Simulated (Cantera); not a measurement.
Input: 1 mol Ti, a varied amount of O2, 130 mol N2, at 377 °C and 0.00110 bar.

Method: chemical equilibrium by Gibbs-energy minimisation in Cantera with the NASA 1993 tables (ideal gas, pure condensed phases). Candidate condensed phases: Ti, TiN, TiO, TiO2, Ti2O3, Ti3O5, Ti4O7; 12 gas species. TiN: taken at fixed stoichiometry. Rates play no part.

### Question
Which condensed phases are stable at each of these points (n(O2) (mol)): 0.16, 0.19, 0.23, 0.28, 0.33, 0.4, 0.48, 0.58, 0.69, 0.83, 1, 1.2?

### Answer
```csv
n(O2) (mol),condensed phases,Ti condensed (%)
0.16,TiN(s) + TiO2(rutile),100.0
0.19,TiN(s) + TiO2(rutile),100.0
0.23,TiN(s) + TiO2(rutile),100.0
0.28,TiN(s) + TiO2(rutile),100.0
0.33,TiN(s) + TiO2(rutile),100.0
0.4,TiN(s) + TiO2(rutile),100.0
0.48,TiN(s) + TiO2(rutile),100.0
0.58,TiN(s) + TiO2(rutile),100.0
0.69,TiN(s) + TiO2(rutile),100.0
0.83,TiN(s) + TiO2(rutile),100.0
1,TiO2(rutile),100.0
1.2,TiO2(rutile),100.0
```

From 0.16 mol O2 to 0.83 mol O2 the condensed part is TiN(s) + TiO2(rutile). From 1 mol O2 to 1.2 mol O2 the condensed part is TiO2(rutile).
